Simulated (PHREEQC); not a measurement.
## Sulfide liquor: speciation

Solution (25 °C): 0.0138 mol NaHS, 0.0114 mol NaCl and 0.00152 mol NaAsO2 per kg of water. Closed to the air; pH follows from the charge balance.

Computed with PHREEQC (ion-association model, wateq4f.dat).

Precipitation was switched off in this run.

**Question.** What pH, ionic strength does the model give?

**Answer.** pH 11.25; ionic strength 0.0271 mol/kgw.

**Question.** In which forms is As present?

**Answer.** AsS(OH)(HS)- 81 %, H2AsO3- 19 % of the As.

Complexes and solids missing from the database can't appear. The polysulfide entries of wateq4f.dat were taken out for this run.
